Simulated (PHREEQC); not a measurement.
Part of a PHREEQC output (ion-association model, phreeqc.dat) (species under 1e-09 mol/kgw left out):

```
Initial solution 1.

-----------------------------Solution composition------------------------------

	Elements           Molality       Moles

	F                 3.776e-01   3.776e-01
	S(6)              1.600e-02   1.600e-02
	Tma               7.600e-03   7.600e-03

----------------------------Description of solution----------------------------

                                       pH  =   1.501      Charge balance
                                       pe  =   4.000
    Specific Conductance (µS/cm,  20°C)  = 11473
                        Density (g/cm³)  =   1.00291
                               Volume (L)  =   1.00675
                        Activity of water  =   0.993
                 Ionic strength (mol/kgw)  =   5.084e-02
                       Mass of water (kg)  =   1.000e+00
                 Total alkalinity (eq/kg)  =  -4.020e-01
                       Temperature (°C)  =  20.00
                  Electrical balance (eq)  =  -1.559e-10
 Percent error, 100*(Cat-|An|)/(Cat+|An|)  =  -0.00
                               Iterations  =   9
                                  Total H  = 1.114144e+02
                                  Total O  = 5.557022e+01

----------------------------Distribution of species----------------------------

                                               Log       Log       Log    mole V
   Species          Molality    Activity  Molality  Activity     Gamma  cm³/mol

   H+              3.697e-02   3.158e-02    -1.432    -1.501    -0.068      0.00
   H2O             5.551e+01   9.928e-01     1.744    -0.003     0.000     18.05
F             3.776e-01
   HF              3.429e-01   3.469e-01    -0.465    -0.460     0.005     12.26
   HF2-            1.244e-02   1.022e-02    -1.905    -1.991    -0.085     21.98
   F-              9.865e-03   8.007e-03    -2.006    -2.097    -0.091     -1.21
S(6)          1.600e-02
   HSO4-           9.731e-03   7.995e-03    -2.012    -2.097    -0.085     40.08
   SO4-2           6.269e-03   2.898e-03    -2.203    -2.538    -0.335     14.50
Tma           7.600e-03
   Tma+            7.600e-03   6.206e-03    -2.119    -2.207    -0.088     (0)

------------------------------Saturation indices-------------------------------

  Phase               SI** log IAP   log K(293 K,   1 atm)

  H2(g)           -11.04    -14.13   -3.09  H2
  H2O(g)           -1.64     -0.00    1.63  H2O
  O2(g)           -62.91    -65.77   -2.85  O2

**For a gas, SI = log10(fugacity). Fugacity = pressure * phi / 1 atm.
  For ideal gases, phi = 1.
```

Problem. What share of the F does its main species hold, and what mean charge does dissolved F carry?

Solution. HF holds 91 % of the F; over all its species the charge per F is -0.06.

Precipitation was switched off in this run. Species that the database lacks are ignored. (CH3)4N+ isn't in the database: it is added as a free cation with an ion size of 4 Å. Rows of some solids may be left out of the saturation table. The pe isn't typed and stays at its default of 4, so the indices of metals, sulfur and redox gases mean little. The printed conductance leaves out ions that have no diffusion coefficient in the database.
